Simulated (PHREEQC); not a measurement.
0.42 mol of Quartz (SiO2) reacts with 1 kg of water at 40 °C by the database's rate law, with 27 m² per mol, salt factor 1. O2 is buffered at 0.21 atm. The system is closed to CO2. Precipitation was switched off in this run.

Equilibrium calculation in PHREEQC: ion-association model, phreeqc.dat.

```
time (s)    pH  dissolved Si (mol/kgw)  SI of Quartz
--------  ----  ----------------------  ------------
30000     6.77                 3.93e-8         -3.64
47500     6.77                 6.23e-8         -3.44
75400     6.77                 9.88e-8         -3.24
119000    6.77                 1.56e-7         -3.04
300000    6.77                 3.93e-7         -2.64
475000    6.77                 6.21e-7         -2.44
754000    6.76                 9.85e-7         -2.24
1190000   6.76                 1.55e-6         -2.04
1890000   6.76                 2.46e-6         -1.84
3000000   6.76                 3.89e-6         -1.64
7540000   6.75                 9.60e-6         -1.25
1.19e7    6.74                 1.49e-5         -1.06
1.89e7    6.73                 2.31e-5         -0.87
3.00e7    6.71                 3.51e-5         -0.69
```

Constants without temperature data keep their 25 °C values here.
